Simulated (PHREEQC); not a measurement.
Copper plating or etch bath: an equilibrium model

Dissolve 0.01 mol CuSO4, 0.0066 mol HBF4 and 0.0019 mol H3BO3 per kg of water at 25 °C. Closed to the air; pH follows from the charge balance.

Model: ion-association model, wateq4f.dat, run in PHREEQC.

Give the saturation index SI = log(IAP/K) of CuF2:2H2O (CuF2:2H2O), Chalcanthite (CuSO4:5H2O), Tenorite (CuO), before anything precipitates. Which could form?

CuF2:2H2O -4.35; Chalcanthite -2.27; Tenorite -5.29. All of them are undersaturated. (pH 2.37.)

Real BF4- forms and hydrolyses slowly; the run takes it at equilibrium.
